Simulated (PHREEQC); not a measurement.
PHREEQC input (ion-association model, phreeqc.dat):

```
SOLUTION 1
  temp 25
  units mol/kgw
  pH 7 charge
  S(6) 0.00358
  Na 0.1266
  Cl 0.12
  Fe(2) 0.00028
END
```

Output (species under 1e-08 mol/kgw left out):

```
Initial solution 1.

-----------------------------Solution composition------------------------------

	Elements           Molality       Moles

	Cl                1.200e-01   1.200e-01
	Fe(2)             2.800e-04   2.800e-04
	Na                1.266e-01   1.266e-01
	S(6)              3.580e-03   3.580e-03

----------------------------Description of solution----------------------------

                                       pH  =   6.710      Charge balance
                                       pe  =   4.000
    Specific Conductance (µS/cm,  25°C)  = 12971
                        Density (g/cm³)  =   1.00242
                               Volume (L)  =   1.00509
                        Activity of water  =   0.996
                 Ionic strength (mol/kgw)  =   1.297e-01
                       Mass of water (kg)  =   1.000e+00
                 Total alkalinity (eq/kg)  =   8.539e-18
                       Temperature (°C)  =  25.00
                  Electrical balance (eq)  =  -5.372e-13
 Percent error, 100*(Cat-|An|)/(Cat+|An|)  =  -0.00
                               Iterations  =   4
                                  Total H  = 1.110124e+02
                                  Total O  = 5.552054e+01

----------------------------Distribution of species----------------------------

                                               Log       Log       Log    mole V
   Species          Molality    Activity  Molality  Activity     Gamma  cm³/mol

   H+              2.396e-07   1.952e-07    -6.621    -6.710    -0.089      0.00
   OH-             6.963e-08   5.163e-08    -7.157    -7.287    -0.130     -3.66
   H2O             5.551e+01   9.958e-01     1.744    -0.002     0.000     18.07
Cl            1.200e-01
   Cl-             1.200e-01   8.971e-02    -0.921    -1.047    -0.126     18.38
   FeCl+           1.494e-05   1.146e-05    -4.826    -4.941    -0.115     (0)
Fe(2)         2.800e-04
   Fe+2            2.489e-04   9.253e-05    -3.604    -4.034    -0.430    -21.39
   FeSO4           1.599e-05   1.648e-05    -4.796    -4.783     0.013     18.97
   FeCl+           1.494e-05   1.146e-05    -4.826    -4.941    -0.115     (0)
   FeOH+           1.947e-07   1.493e-07    -6.711    -6.826    -0.115     (0)
Na            1.266e-01
   Na+             1.260e-01   9.706e-02    -0.900    -1.013    -0.113     -1.04
   NaSO4-          6.305e-04   4.871e-04    -3.200    -3.312    -0.112     16.72
S(6)          3.580e-03
   SO4-2           2.933e-03   1.001e-03    -2.533    -2.999    -0.467     15.75
   NaSO4-          6.305e-04   4.871e-04    -3.200    -3.312    -0.112     16.72
   FeSO4           1.599e-05   1.648e-05    -4.796    -4.783     0.013     18.97
   HSO4-           2.477e-08   1.900e-08    -7.606    -7.721    -0.115     40.58

------------------------------Saturation indices-------------------------------

  Phase               SI** log IAP   log K(298 K,   1 atm)

  H2(g)           -21.47    -24.57   -3.10  H2
  H2O(g)           -1.50     -0.00    1.50  H2O
  Halite           -3.63     -2.06    1.57  NaCl
  Melanterite      -4.84     -7.05   -2.21  FeSO4:7H2O
  O2(g)           -40.35    -43.25   -2.89  O2

**For a gas, SI = log10(fugacity). Fugacity = pressure * phi / 1 atm.
  For ideal gases, phi = 1.
```

Precipitation was switched off in this run. Complexes and solids missing from the database can't appear. Rows of some solids may be left out of the saturation table. The pe isn't typed and stays at its default of 4, so the indices of metals, sulfur and redox gases mean little.
